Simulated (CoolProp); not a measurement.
The fluid at 298.15 K and 0.0154 MPa (gas) is heated at constant pressure to 322.2 K. The same conditions are run with several fluids, on thermodynamics alone (safety and materials aside).

Computed with CoolProp (reference Helmholtz-energy equation of state of each fluid (acetone: Lemmon 2006; R227EA: Lemmon 2016; vinyl chloride: Thol 2022; R407C: Lemmon 2003; R134a: Tillner-Roth 1994)). Blends and air are pseudo-pure fits.

Q: Rank acetone, R227EA, vinyl chloride, R407C, R134a by heat (kJ/kg), highest first.

A: acetone (32.7), vinyl chloride (21.2), R134a (20.6), R407C (20.2), R227EA (19.7)

```csv
fluid,final density (kg/m³)
acetone,0.337
R227EA,0.980
vinyl chloride,0.360
R407C,0.496
R134a,0.588
```
